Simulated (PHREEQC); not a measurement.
Predominance of As at 10 °C: total As 0.003 mol/kgw, in an inert sodium salt; pH is set by adding NaOH or an inert acid, and the ionic strength runs from 0.0100 to 0.13 mol/kgw over the map. No CO2 enters from the air. The second axis is pe, inside the stability field of water, with full redox equilibrium. Solids allowed: Arsenolite, As_native. Others were left out.  Each point names the form that holds most of the As.

Computed with PHREEQC (ion-association model, wateq4f.dat).

Question: Which form predominates at each of these points? (1) pH 5, pe 14 (Eh 0.79 V); (2) pH 13, pe 8 (Eh 0.45 V); (3) pH 9, pe 11 (Eh 0.62 V); (4) pH 1, pe 11 (Eh 0.62 V); (5) pH 5, pe 6.5 (Eh 0.37 V); (6) pH 10, pe 2 (Eh 0.11 V).

Answer: (1) H2AsO4-; (2) AsO4-3; (3) HAsO4-2; (4) H3AsO4 (aq); (5) H2AsO4-; (6) HAsO4-2.

Phases and species missing from the database can't appear, and slow reactions may keep a real system off this map. Constants without temperature data keep their 25 °C values here.
